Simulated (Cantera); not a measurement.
A Cantera script and what it prints.

```python
import numpy as np
import cantera as ct

gas_names = """
    TiCL3 TiOCL2 O3
""".split()
cond_names = """
    Ti4O7(s) Ti4O7(L) TiO(a) TiO(b) TiO(L) Ti2O3(a) Ti2O3(b) Ti2O3(L) Ti3O5(a) Ti3O5(b) Ti3O5(L)
""".split()


# ... load() reads the species with a 1 bar reference pressure and builds the phases ...
species = {s.name: s for s in load("nasa_gas.yaml", gas_names) + load("nasa_condensed.yaml", cond_names)}
# Each term lists the table entries of one substance; the one whose range holds T is used.
reactions = {
    '2 Ti4O7 + 6 TiCl3(g) = 9 TiOCl2(g) + 5 TiO':
        [(-2, ['Ti4O7(s)', 'Ti4O7(L)']), (-6, ['TiCL3']), (9, ['TiOCL2']), (5, ['TiO(a)', 'TiO(b)', 'TiO(L)'])],
    'O3(g) + 9 Ti2O3 = 6 Ti3O5':
        [(-1, ['O3']), (-9, ['Ti2O3(a)', 'Ti2O3(b)', 'Ti2O3(L)']), (6, ['Ti3O5(a)', 'Ti3O5(b)', 'Ti3O5(L)'])],
}


def pick(names, T):
    return next(species[n] for n in names if species[n].thermo.min_temp <= T <= species[n].thermo.max_temp)


results = []
for label, terms in reactions.items():
    print(label)
    print("     T/K   dH/kJ  dS/(J/K)   dG/kJ   log10 K")
    for T in [300, 1500, 1550, 1600, 1650, 1700, 1750, 1800]:
        used = [(nu, pick(names, T)) for nu, names in terms]
        dH = sum(nu * s.thermo.h(T) for nu, s in used) / 1e6
        dS = sum(nu * s.thermo.s(T) for nu, s in used) / 1e3
        dG = dH - T * dS / 1e3
        logK = -dG * 1e6 / (ct.gas_constant * T * np.log(10))
        results.append((label, T, dH, dS, dG, logK, [s.name for _, s in used]))
        print(f"{T:8g} {dH:8.1f} {dS:8.1f} {dG:8.1f} {logK:8.2f}")
```

Output:

```
2 Ti4O7 + 6 TiCl3(g) = 9 TiOCl2(g) + 5 TiO
     T/K   dH/kJ  dS/(J/K)   dG/kJ   log10 K
     300   2421.7    764.2   2192.4  -381.73
    1500   2367.3    684.7   1340.2   -46.67
    1550   2365.0    683.2   1306.0   -44.01
    1600   2362.9    681.8   1271.9   -41.52
    1650   2360.9    680.6   1237.9   -39.19
    1700   2359.1    679.5   1203.9   -36.99
    1750   2357.4    678.6   1169.9   -34.92
    1800   2355.8    677.7   1136.0   -32.97
O3(g) + 9 Ti2O3 = 6 Ti3O5
     T/K   dH/kJ  dS/(J/K)   dG/kJ   log10 K
     300  -1209.6   -160.6  -1161.4   202.21
    1500  -1248.5   -141.6  -1036.1    36.08
    1550  -1248.7   -141.7  -1029.0    34.68
    1600  -1248.3   -141.5  -1021.9    33.36
    1650  -1247.3   -140.9  -1014.9    32.13
    1700  -1245.7   -139.9  -1007.8    30.97
    1750  -1243.6   -138.7  -1000.9    29.87
    1800  -1240.9   -137.2   -994.0    28.84
```

Source: NASA polynomial tables (part measured, part estimated), evaluated in Cantera. TiO: taken at fixed stoichiometry. Condensed species are held in their standard states even where they would react or evaporate.
